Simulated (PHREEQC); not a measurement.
PHREEQC input (ion-association model, wateq4f.dat):

```
SOLUTION_SPECIES
  PO4-3 + 3H+ = H3PO4  # constants of phreeqc.dat
    -log_k 21.721
    -delta_h -10.1 kJ
SOLUTION 1
  temp 25
  units mol/kgw
  pH 7 charge
  Cs 0.013
  Si 0.00027
  Na 0.00054
  P 0.25
  K 0.75
END
```

Output (species under 1e-10 mol/kgw left out):

```
Initial solution 1.

-----------------------------Solution composition------------------------------

	Elements           Molality       Moles

	Cs                1.300e-02   1.300e-02
	K                 7.500e-01   7.500e-01
	Na                5.400e-04   5.400e-04
	P                 2.500e-01   2.500e-01
	Si                2.700e-04   2.700e-04

----------------------------Description of solution----------------------------

                                       pH  =  12.337      Charge balance
                                       pe  =   4.000
                        Activity of water  =   0.982
                 Ionic strength (mol/kgw)  =   1.454e+00
                       Mass of water (kg)  =   1.000e+00
                 Total alkalinity (eq/kg)  =   5.135e-01
                       Temperature (°C)  =  25.00
                  Electrical balance (eq)  =  -8.882e-16
 Percent error, 100*(Cat-|An|)/(Cat+|An|)  =  -0.00
                               Iterations  =  12
                                  Total H  = 1.110774e+02
                                  Total O  = 5.654599e+01

----------------------------Distribution of species----------------------------

                                               Log       Log       Log    mole V
   Species          Molality    Activity  Molality  Activity     Gamma  cm³/mol

   OH-             3.869e-02   2.138e-02    -1.412    -1.670    -0.258     (0)
   H2O             5.551e+01   9.822e-01     1.744    -0.008     0.000     18.07
Cs            1.300e-02
   Cs+             1.300e-02   1.142e-02    -1.886    -1.942    -0.056     (0)
K             7.500e-01
   K+              7.458e-01   4.332e-01    -0.127    -0.363    -0.236     (0)
   KHPO4-          4.221e-03   2.689e-03    -2.375    -2.570    -0.196     (0)
Na            5.400e-04
   Na+             5.361e-04   3.984e-04    -3.271    -3.400    -0.129     (0)
   NaHPO4-         3.882e-06   2.473e-06    -5.411    -5.607    -0.196     (0)
P             2.500e-01
   PO4-3           2.245e-01   3.120e-03    -0.649    -2.506    -1.857     (0)
   HPO4-2          2.129e-02   3.183e-03    -1.672    -2.497    -0.825     (0)
   KHPO4-          4.221e-03   2.689e-03    -2.375    -2.570    -0.196     (0)
   NaHPO4-         3.882e-06   2.473e-06    -5.411    -5.607    -0.196     (0)
   H2PO4-          3.702e-08   2.358e-08    -7.432    -7.627    -0.196     (0)
Si            2.700e-04
   H3SiO4-         1.775e-04   1.026e-04    -3.751    -3.989    -0.238     (0)
   H2SiO4-2        9.224e-05   1.518e-05    -4.035    -4.819    -0.784     (0)
   H4SiO4          2.291e-07   3.202e-07    -6.640    -6.495     0.145     (0)

------------------------------Saturation indices-------------------------------

  Phase               SI** log IAP   log K(298 K,   1 atm)

  Chalcedony       -2.93     -6.48   -3.55  SiO2
  Cristobalite     -2.89     -6.48   -3.59  SiO2
  H2(g)           -32.67    -35.82   -3.15  H2
  H2O(g)           -1.52     -0.01    1.51  H2O
  O2(g)           -17.85    -20.75   -2.89  O2
  Quartz           -2.50     -6.48   -3.98  SiO2
  Silicagel        -3.46     -6.48   -3.02  SiO2
  SiO2(a)          -3.77     -6.48   -2.71  SiO2

**For a gas, SI = log10(fugacity). Fugacity = pressure * phi / 1 atm.
  For ideal gases, phi = 1.
```

Precipitation was switched off in this run. Caution: at this ionic strength the ion-association model is outside its range; a Pitzer model would be the better tool where its parameters exist. Complexes and solids missing from the database can't appear. H3PO4, which wateq4f.dat lacks, is added to it with the constant of phreeqc.dat. Rows of some solids may be left out of the saturation table. The pe isn't typed and stays at its default of 4, so the indices of metals, sulfur and redox gases mean little.
